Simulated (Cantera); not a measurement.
## Gas-phase reforming

An isothermal, constant-pressure homogeneous reactor starts with CH4 : H2O = 4.1 : 0.92 (molar parts), at 1300 K and 5.00 bar.

Computed with Cantera and GRI-Mech 3.0 (53 species, 325 reactions). GRI-Mech 3.0 stops at C3 and has no aromatics, soot or wall deposition, so with more carbon than oxygen in the feed, carbon stays in small species such as C2H2 where larger ones or solid carbon would form.

| t (s) | x CH4 | x H2O | x H2 | x H2O2 | x CH2O | x H | x O2 |
|---|---|---|---|---|---|---|---|
| 2.00e-6 | 0.817 | 0.183 | 2.34e-8 | <1e-12 | <1e-12 | 2.82e-10 | <1e-12 |
| 7.66e-6 | 0.817 | 0.183 | 9.04e-8 | <1e-12 | <1e-12 | 2.82e-10 | <1e-12 |
| 2.94e-5 | 0.817 | 0.183 | 3.47e-7 | <1e-12 | <1e-12 | 2.82e-10 | <1e-12 |
| 0.000112 | 0.817 | 0.183 | 1.34e-6 | <1e-12 | 3.28e-12 | 2.85e-10 | <1e-12 |
| 0.000431 | 0.817 | 0.183 | 5.24e-6 | <1e-12 | 9.11e-11 | 2.99e-10 | <1e-12 |
| 0.00165 | 0.817 | 0.183 | 2.06e-5 | <1e-12 | 6.70e-10 | 3.10e-10 | <1e-12 |
| 0.00632 | 0.817 | 0.183 | 8.10e-5 | <1e-12 | 3.35e-9 | 3.46e-10 | <1e-12 |
| 0.0242 | 0.816 | 0.183 | 0.000336 | <1e-12 | 1.85e-8 | 5.16e-10 | <1e-12 |
| 0.0928 | 0.814 | 0.183 | 0.00164 | <1e-12 | 8.49e-8 | 1.46e-9 | <1e-12 |
| 0.356 | 0.804 | 0.182 | 0.00872 | <1e-12 | 1.33e-7 | 6.04e-9 | <1e-12 |
| 1.36 | 0.766 | 0.179 | 0.0389 | <1e-12 | 1.18e-7 | 2.41e-8 | <1e-12 |
| 5.22 | 0.656 | 0.170 | 0.121 | <1e-12 | 1.06e-7 | 9.70e-8 | <1e-12 |
| 20.0 | 0.576 | 0.162 | 0.182 | <1e-12 | 1.12e-7 | 2.12e-7 | <1e-12 |
x: mole fraction; the columns are a selection and need not sum to one.

Equilibrium at this temperature and pressure: CH4 0.444, H2O 3.74e-5, H2 0.415, H2O2 <1e-12, CH2O 1.29e-7, H 3.21e-7, O2 <1e-12 (gas phase only).
